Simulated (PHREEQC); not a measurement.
Part of a PHREEQC output (ion-association model, wateq4f.dat) (species under 1e-09 mol/kgw left out):

```
Initial solution 1.

-----------------------------Solution composition------------------------------

	Elements           Molality       Moles

	Cl                3.700e-02   3.700e-02
	Fe(2)             9.200e-04   9.200e-04
	Ni                5.400e-05   5.400e-05
	S(6)              9.740e-04   9.740e-04

----------------------------Description of solution----------------------------

                                       pH  =   1.507      Charge balance
                                       pe  =   4.000
                        Activity of water  =   0.999
                 Ionic strength (mol/kgw)  =   3.932e-02
                       Mass of water (kg)  =   1.000e+00
                 Total alkalinity (eq/kg)  =  -3.700e-02
                       Temperature (°C)  =  50.00
                  Electrical balance (eq)  =  -4.767e-14
 Percent error, 100*(Cat-|An|)/(Cat+|An|)  =  -0.00
                               Iterations  =   9
                                  Total H  = 1.110494e+02
                                  Total O  = 5.551011e+01

----------------------------Distribution of species----------------------------

                                               Log       Log       Log    mole V
   Species          Molality    Activity  Molality  Activity     Gamma  cm³/mol

   H+              3.627e-02   3.112e-02    -1.440    -1.507    -0.067      0.00
   H2O             5.551e+01   9.987e-01     1.744    -0.001     0.000     18.23
Cl            3.700e-02
   Cl-             3.698e-02   3.037e-02    -1.432    -1.518    -0.086     (0)
   FeCl+           2.205e-05   1.835e-05    -4.657    -4.736    -0.080     (0)
   NiCl+           2.204e-06   1.824e-06    -5.657    -5.739    -0.082     (0)
   NiCl2           1.993e-07   2.011e-07    -6.700    -6.696     0.004     (0)
Fe(2)         9.200e-04
   Fe+2            8.812e-04   4.378e-04    -3.055    -3.359    -0.304     (0)
   FeCl+           2.205e-05   1.835e-05    -4.657    -4.736    -0.080     (0)
   FeSO4           1.292e-05   1.303e-05    -4.889    -4.885     0.004     (0)
   FeHSO4+         3.830e-06   3.170e-06    -5.417    -5.499    -0.082     (0)
Ni            5.400e-05
   Ni+2            5.098e-05   2.392e-05    -4.293    -4.621    -0.329     (0)
   NiCl+           2.204e-06   1.824e-06    -5.657    -5.739    -0.082     (0)
   NiSO4           6.189e-07   6.245e-07    -6.208    -6.204     0.004     (0)
   NiCl2           1.993e-07   2.011e-07    -6.700    -6.696     0.004     (0)
S(6)          9.740e-04
   HSO4-           7.270e-04   6.023e-04    -3.138    -3.220    -0.082     (0)
   SO4-2           2.296e-04   1.098e-04    -3.639    -3.959    -0.320     (0)
   FeSO4           1.292e-05   1.303e-05    -4.889    -4.885     0.004     (0)
   FeHSO4+         3.830e-06   3.170e-06    -5.417    -5.499    -0.082     (0)
   NiSO4           6.189e-07   6.245e-07    -6.208    -6.204     0.004     (0)

------------------------------Saturation indices-------------------------------

  Phase               SI** log IAP   log K(323 K,   1 atm)

  Bunsenite       -12.70     -1.61   11.09  NiO
  H2(g)           -11.01    -14.26   -3.25  H2
  H2O(g)           -0.91     -0.00    0.91  H2O
  Melanterite      -5.37     -7.32   -1.95  FeSO4:7H2O
  Morenosite       -6.39     -8.58   -2.19  NiSO4:7H2O
  Ni(OH)2         -14.14     -1.61   12.53  Ni(OH)2
  Ni4(OH)6SO4     -45.41    -13.41   32.00  Ni4(OH)6SO4
  O2(g)           -53.38    -56.41   -3.03  O2
  Retgersite       -6.61     -8.58   -1.98  NiSO4:6H2O

**For a gas, SI = log10(fugacity). Fugacity = pressure * phi / 1 atm.
  For ideal gases, phi = 1.
```

Task: What share of the Ni does its main species hold, and what mean charge does dissolved Ni carry?

Result: Ni+2 holds 94 % of the Ni; over all its species the charge per Ni is 1.93.

No solid was allowed to form. Away from 25 °C the constants follow the database's enthalpies or fits; those with neither stay at their 25 °C values. Rows of some solids may be left out of the saturation table. The pe isn't typed and stays at its default of 4, so the indices of metals, sulfur and redox gases mean little. Solids whose constants lack an enthalpy keep their 25 °C log K in the table.
